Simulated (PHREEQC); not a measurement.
0.99 g of hydrous ferric oxide (600 m²/g; 0.2 weak and 0.005 strong sites per Fe, Dzombak-Morel constants, diffuse double layer) in 1 kg of water with 0.1 mol/kgw of an inert sodium salt and 0.00068 mol NaH2PO4 and 4e-06 mol PbCl2, at 25 °C; the pH is set by adding NaOH or the inert anion's acid. Oxygen alone is held at its pressure in air (log pO2 = -0.68). The system is closed to CO2. Precipitation was switched off in this run.

The numbers come from PHREEQC with the ion-association model, wateq4f.dat.

| pH | P sorbed (%) | Pb sorbed (%) | surface charge σ (C/m²) |
|---|---|---|---|
| 3 | 100.0 | 4.5 | 0.239 |
| 3.67 | 100.0 | 49.2 | 0.205 |
| 4.33 | 100.0 | 94.9 | 0.162 |
| 5 | 100.0 | 99.7 | 0.115 |
| 5.67 | 100.0 | 100.0 | 0.071 |
| 6.33 | 99.9 | 100.0 | … |
| 7 | 99.7 | 100.0 | … |
| 7.67 | 97.5 | 100.0 | -0.015 |
| 8.33 | 83.7 | 100.0 | … |
| 9 | 53.7 | 100.0 | -0.061 |
| 9.67 | 23.4 | 100.0 | … |
| 10.33 | 5.4 | 100.0 | -0.125 |
| 11 | 0.7 | 100.0 | -0.191 |

### Question
Complete the blanks.

### Answer

- 6.33, surface charge σ (C/m²): 0.035
- 7, surface charge σ (C/m²): 0.008
- 8.33, surface charge σ (C/m²): -0.039
- 9.67, surface charge σ (C/m²): -0.085

Species that the database lacks are ignored. H3PO4, which wateq4f.dat lacks, is added to it with the constant of phreeqc.dat. The database has no phosphate complexes of Pb. The oxide is taken as insoluble; below pH 4 it would dissolve.
